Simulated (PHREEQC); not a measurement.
# Hard or scaling water: an equilibrium model

Make-up at 25 °C: 0.0013 mol CaSO4, 0.024 mol Na2SO4 and 5.1e-08 mol H4SiO4 per kg of water. Closed to the air; pH follows from the charge balance.

The numbers come from PHREEQC with the ion-association model, wateq4f.dat.

Problem. Give the saturation index SI = log(IAP/K) of Quartz (SiO2), Mirabilite (Na2SO4:10H2O), Gypsum (CaSO4:2H2O), Chalcedony (SiO2), SiO2(a) (SiO2), before anything precipitates. Which could form?

Solution. Quartz -3.31; Mirabilite -3.79; Gypsum -0.95; Chalcedony -3.73; SiO2(a) -4.57. All of them are undersaturated.

A positive SI says that a solid can form, not how fast.
